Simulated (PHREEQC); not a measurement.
0.058 g of hydrous ferric oxide (600 m²/g; 0.2 weak and 0.005 strong sites per Fe, Dzombak-Morel constants, diffuse double layer) in 1 kg of water with 0.05 mol/kgw of an inert sodium salt and 4.3e-06 mol/kgw NaAsO2 and 4.4e-06 mol/kgw ZnCl2, at 25 °C; the pH is set by adding NaOH or the inert anion's acid. The system is closed to oxygen. CO2 from the air is kept out. No solid was allowed to form.

The series has 17 steps of pH, from 4 to 12.

Computed with PHREEQC (ion-association model, wateq4f.dat).

### Question
Near which pH is half of the As sorbed, and on which side is more sorbed?

### Answer
Near pH 10.4, with more sorbed at lower pH.

### Question
Near which pH is half of the Zn sorbed, and on which side is more sorbed?

### Answer
Near pH 6.6, with more sorbed at higher pH.
